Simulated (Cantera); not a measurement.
Feed: 1 mol FeS, 2 mol SO3, 7.3 mol H2O.

These are equilibrium values from Cantera (NASA tables, ideal gas, pure condensed phases), not measurements of a reactor. Candidate condensed phases: Fe, FeO, Fe(OH)2, Fe(OH)3, FeS, FeSO4, FeS2, Fe2O3, Fe2(SO4)3, Fe3O4, H2O, H2SO4, S; 22 gas species. Mutual solubility and eutectic melting of coexisting phases are not modelled. The tables' stoichiometric FeO is somewhat more stable than real wüstite, so its field is too wide. FeO, FeS: taken at fixed stoichiometry. Kinetics and transport are ignored.

Question: What condenses at these points (T in °C, P in Pa): (1250, 26000); (950, 230000); (950, 2000000); (1000, 77000); (1300, 680000); (1100, 680000); (1050, 8800)?

Answer: 
```tsv
T (°C)	P in Pa	condensed phases	Fe condensed (%)
1250	26000	FeO	100.0
950	230000	Fe3O4	100.0
950	2000000	FeS + Fe3O4	100.0
1000	77000	Fe3O4	100.0
1300	680000	FeO	100.0
1100	680000	Fe3O4	100.0
1050	8800	FeO + Fe3O4	100.0
```
